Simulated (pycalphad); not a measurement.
## Effect of Cu content in Mg-Si-Cu

All values are pycalphad results on the COST 507 light-alloy database (1999) (1 atm), not direct measurements. These are 1990s assessments: newer ones move some temperatures and phases. Phase fractions are per mole of atoms.

Task: One of these alloys has its liquidus at 743 °C, its solidus at 478 °C, and holds hcp 0.72, MG2SI 0.15, CUMG2 0.13 at 427 °C. Which?
(A) Mg-5.732Si-0.6717Cu (wt.%)
(B) Mg-5.614Si-3.998Cu (wt.%)
(C) Mg-5.393Si-10.21Cu (wt.%)
(D) Mg-5.661Si-2.679Cu (wt.%)
(E) Mg-5.684Si-2.024Cu (wt.%)

Result: C, Mg-5.393Si-10.21Cu (wt.%). The others: Mg-5.732Si-0.6717Cu (wt.%), liquidus 785, solidus 478; Mg-5.684Si-2.024Cu (wt.%), liquidus 779, solidus 478; Mg-5.661Si-2.679Cu (wt.%), liquidus 776, solidus 478; Mg-5.614Si-3.998Cu (wt.%), liquidus 770, solidus 478

Database names, with the compositions (at.%) that they take in these runs: MG2SI: Mg 67 Si 33; CUMG2: Mg 67 Cu 33.
